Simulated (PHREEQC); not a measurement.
PHREEQC input (ion-association model, wateq4f.dat):

```
SOLUTION 1
  temp 85
  units mol/kgw
  pH 7 charge
  N(5) 0.0119
  Ag 0.008
  Na 0.0039
END
```

Output (species under 1e-12 mol/kgw left out):

```
Initial solution 1.

-----------------------------Solution composition------------------------------

	Elements           Molality       Moles

	Ag                8.000e-03   8.000e-03
	N(5)              1.190e-02   1.190e-02
	Na                3.900e-03   3.900e-03

----------------------------Description of solution----------------------------

                                       pH  =   6.251      Charge balance
                                       pe  =   4.000
                        Activity of water  =   1.000
                 Ionic strength (mol/kgw)  =   1.186e-02
                       Mass of water (kg)  =   1.000e+00
                 Total alkalinity (eq/kg)  =  -3.691e-15
                       Temperature (°C)  =  85.00
                  Electrical balance (eq)  =   1.681e-14
 Percent error, 100*(Cat-|An|)/(Cat+|An|)  =   0.00
                               Iterations  =   4
                                  Total H  = 1.110124e+02
                                  Total O  = 5.554192e+01

----------------------------Distribution of species----------------------------

                                               Log       Log       Log    mole V
   Species          Molality    Activity  Molality  Activity     Gamma  cm³/mol

   H+              6.256e-07   5.611e-07    -6.204    -6.251    -0.047      0.00
   OH-             6.131e-07   5.392e-07    -6.212    -6.268    -0.056     (0)
   H2O             5.551e+01   9.996e-01     1.744    -0.000     0.000     18.60
Ag            8.000e-03
   Ag+             7.963e-03   7.020e-03    -2.099    -2.154    -0.055     (0)
   AgNO3           3.738e-05   3.748e-05    -4.427    -4.426     0.001     (0)
   AgOH            1.247e-08   1.251e-08    -7.904    -7.903     0.001     (0)
N(5)          1.190e-02
   NO3-            1.186e-02   1.041e-02    -1.926    -1.982    -0.057     (0)
   AgNO3           3.738e-05   3.748e-05    -4.427    -4.426     0.001     (0)
Na            3.900e-03
   Na+             3.900e-03   3.444e-03    -2.409    -2.463    -0.054     (0)

------------------------------Saturation indices-------------------------------

  Phase               SI** log IAP   log K(358 K,   1 atm)

  Ag2O             -3.10      8.19   11.30  Ag2O
  AgMetal           4.26     -6.15  -10.41  Ag
  H2(g)           -20.50    -23.87   -3.37  H2
  H2O(g)           -0.22     -0.00    0.22  H2O
  O2(g)           -25.41    -28.52   -3.11  O2

**For a gas, SI = log10(fugacity). Fugacity = pressure * phi / 1 atm.
  For ideal gases, phi = 1.
```

No solid was allowed to form. At this temperature some constants are extrapolated from 25 °C, and those without enthalpy data are left unchanged. Rows of some solids may be left out of the saturation table. The pe isn't typed and stays at its default of 4, so the indices of metals, sulfur and redox gases mean little. Solids whose constants lack an enthalpy keep their 25 °C log K in the table.
